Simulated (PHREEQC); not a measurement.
0.012 mol of Quartz (SiO2) reacts with 1 kg of water at 25 °C by the database's rate law, with 82 m² per mol, salt factor 1. Oxygen is held at 0.21 atm. The system is closed to CO2. No other solid was allowed to form.

Base run: PHREEQC, ion-association model, phreeqc.dat. Each further column changes one thing. The table gives dissolved Si (mol/kgw).

```tsv
time (s)	base	surface area ten times larger	temperature from 25 to 40 °C
3000	6.00e-11	6.00e-10	3.41e-10
4750	9.50e-11	9.50e-10	5.40e-10
7540	1.51e-10	1.51e-9	8.58e-10
18900	3.78e-10	3.78e-9	2.15e-9
30000	6.00e-10	6.00e-9	3.41e-9
47500	9.50e-10	9.50e-9	5.40e-9
119000	2.38e-9	2.38e-8	1.35e-8
189000	3.78e-9	3.78e-8	2.15e-8
300000	6.00e-9	6.00e-8	3.41e-8
475000	9.50e-9	9.49e-8	5.40e-8
754000	1.51e-8	1.51e-7	8.58e-8
1890000	3.78e-8	3.77e-7	2.15e-7
3000000	6.00e-8	5.98e-7	3.41e-7
```

 Away from 25 °C the constants follow the database's enthalpies or fits; those with neither stay at their 25 °C values.
